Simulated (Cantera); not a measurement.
Input (Python, Cantera):

```python
import numpy as np
import cantera as ct

gas = ct.Solution("gri30.yaml")


def delay(T, t_max=10):
    gas.TPX = T, 250000, {'C2H4': 1, 'O2': 3, 'N2': 8.7}
    reactor = ct.IdealGasConstPressureReactor(gas, clone=False)
    net = ct.ReactorNet([reactor])
    net.rtol, net.atol = 1e-8, 1e-16
    while net.time < t_max:
        t_old, T_old = net.time, reactor.T
        net.step()
        if reactor.T > T + 400:  # ignition: a rise of 400 K
            return t_old + (T + 400 - T_old) / (reactor.T - T_old) * (net.time - t_old)
    return np.nan


taus = []
for T in [1275, 1325, 1375, 1425, 1475, 1525]:
    taus.append(delay(T))
    print(f"T0 = {T:6g} K   tau = {taus[-1]:.4e} s")
```

Result:

```
T0 =   1275 K   tau = 9.7588e-05 s
T0 =   1325 K   tau = 4.6420e-05 s
T0 =   1375 K   tau = 2.8164e-05 s
T0 =   1425 K   tau = 1.9429e-05 s
T0 =   1475 K   tau = 1.4432e-05 s
T0 =   1525 K   tau = 1.1243e-05 s
```

Computed with Cantera and GRI-Mech 3.0 (53 species, 325 reactions). GRI-Mech 3.0 was tuned for natural gas; its chemistry of ethylene as a main component is partial and can be far from experiment.
